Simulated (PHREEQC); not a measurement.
Part of a PHREEQC output (ion-association model, phreeqc.dat) (species under 1e-09 mol/kgw left out):

```
Initial solution 1.

-----------------------------Solution composition------------------------------

	Elements           Molality       Moles

	F                 4.360e-02   4.360e-02
	K                 1.400e-02   1.400e-02
	N(-3)             7.800e-03   7.800e-03
	Si                9.400e-06   9.400e-06

----------------------------Description of solution----------------------------

                                       pH  =   3.144      Charge balance
                                       pe  =   4.000
    Specific Conductance (µS/cm,  25°C)  = 2756
                        Density (g/cm³)  =   0.99806
                               Volume (L)  =   1.00349
                        Activity of water  =   0.999
                 Ionic strength (mol/kgw)  =   2.262e-02
                       Mass of water (kg)  =   1.000e+00
                 Total alkalinity (eq/kg)  =  -2.180e-02
                       Temperature (°C)  =  25.00
                  Electrical balance (eq)  =  -2.922e-15
 Percent error, 100*(Cat-|An|)/(Cat+|An|)  =  -0.00
                               Iterations  =  12
                                  Total H  = 1.110654e+02
                                  Total O  = 5.550622e+01

----------------------------Distribution of species----------------------------

                                               Log       Log       Log    mole V
   Species          Molality    Activity  Molality  Activity     Gamma  cm³/mol

   H+              8.118e-04   7.183e-04    -3.091    -3.144    -0.053      0.00
   H2O             5.551e+01   9.989e-01     1.744    -0.000     0.000     18.07
F             4.360e-02
   F-              2.103e-02   1.809e-02    -1.677    -1.743    -0.065     -1.20
   HF              1.939e-02   1.949e-02    -1.713    -1.710     0.002     12.50
   HF2-            1.564e-03   1.353e-03    -2.806    -2.869    -0.063     22.17
   SiF6-2          9.400e-06   5.334e-06    -5.027    -5.273    -0.246     43.02
K             1.400e-02
   K+              1.400e-02   1.205e-02    -1.854    -1.919    -0.065      9.11
N(-3)         7.800e-03
   NH4+            7.800e-03   6.665e-03    -2.108    -2.176    -0.068     18.06
   NH3             5.260e-09   5.288e-09    -8.279    -8.277     0.002     24.42
Si            9.400e-06
   SiF6-2          9.400e-06   5.334e-06    -5.027    -5.273    -0.246     43.02

------------------------------Saturation indices-------------------------------

  Phase               SI** log IAP   log K(298 K,   1 atm)

  Chalcedony       -8.87    -12.42   -3.55  SiO2
  H2(g)           -14.34    -17.44   -3.10  H2
  H2O(g)           -1.50     -0.00    1.50  H2O
  NH3(g)          -10.07     -8.28    1.80  NH3
  O2(g)           -54.61    -57.51   -2.89  O2
  Quartz           -8.44    -12.42   -3.98  SiO2
  SiO2(a)          -9.71    -12.42   -2.71  SiO2

**For a gas, SI = log10(fugacity). Fugacity = pressure * phi / 1 atm.
  For ideal gases, phi = 1.
```

Task: What share of the F does its main species hold, and what mean charge does dissolved F carry?

Result: F- holds 48 % of the F; over all its species the charge per F is -0.52.

No solid was allowed to form. Species that the database lacks are ignored. SiF6-2 is the database's only silicon fluoride. Rows of some solids may be left out of the saturation table. The pe isn't typed and stays at its default of 4, so the indices of metals, sulfur and redox gases mean little. The printed conductance leaves out ions that have no diffusion coefficient in the database.
